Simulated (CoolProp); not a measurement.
A simple Rankine cycle with 1-butene: condensing at 322.15 K, boiler at 2.29 MPa, turbine inlet 401.5 K, turbine efficiency 0.9, pump efficiency 0.6, no recuperator. Each further row changes one setting.

The numbers come from the reference Helmholtz-energy equation of state, Lemmon 2005 in CoolProp. It is a short technical equation, of lower accuracy than the large ones.

```
case                             thermal efficiency (%)  net work (kJ/kg)  heat in (kJ/kg)  turbine exit temperature (K)  volume ratio over the turbine
-------------------------------  ----------------------  ----------------  ---------------  ----------------------------  -----------------------------
as stated                                          11.7              50.3              430                         347.9                     (withheld)
turbine inlet 421.5 K                              11.7              56.3              479                         371.0                           4.17
condensing temperature 314.15 K                    13.1              58.8              449                         341.2                     (withheld)
boiler pressure 1.6 MPa                      (withheld)              41.9       (withheld)                    (withheld)                     (withheld)
turbine efficiency 0.8                             10.3        (withheld)              430                         351.2                     (withheld)
```

Complete the blanks.


- as stated, volume ratio over the turbine: 4.35
- condensing temperature 314.15 K, volume ratio over the turbine: 5.35
- boiler pressure 1.6 MPa, thermal efficiency (%): 9.2
- boiler pressure 1.6 MPa, heat in (kJ/kg): 455
- boiler pressure 1.6 MPa, turbine exit temperature (K): 365.6
- boiler pressure 1.6 MPa, volume ratio over the turbine: 2.82
- turbine efficiency 0.8, net work (kJ/kg): 44.2
- turbine efficiency 0.8, volume ratio over the turbine: 4.41
